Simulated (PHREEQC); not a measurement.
Predominance of As at 25 °C: total As 2e-05 mol/kgw, in an inert sodium salt; pH is set by adding NaOH or an inert acid, and the ionic strength runs from 0.0011 to 0.14 mol/kgw over the map. No CO2 enters from the air. The second axis is pe, inside the stability field of water, with full redox equilibrium. Only these solids could form: Arsenolite, As_native.  Each point names the form that holds most of the As.

The numbers come from PHREEQC with the ion-association model, wateq4f.dat.

Problem. At pe = 1, how does the predominant form change with pH (grid from 1 to 13, step 1)?

Solution. As_native (solid) at pH 1; H3AsO3 (aq) at pH 2 to 6; H2AsO4- at pH 7; HAsO4-2 at pH 8 to 11; AsO4-3 at pH 12 to 13.

Problem. At pe = -8, how does the predominant form change with pH (grid from 9 to 13, step 1)?

Solution. As_native (solid) at pH 9 to 10; H2AsO3- at pH 11; AsO4-3 at pH 12 to 13.

Phases and species missing from the database can't appear, and slow reactions may keep a real system off this map.
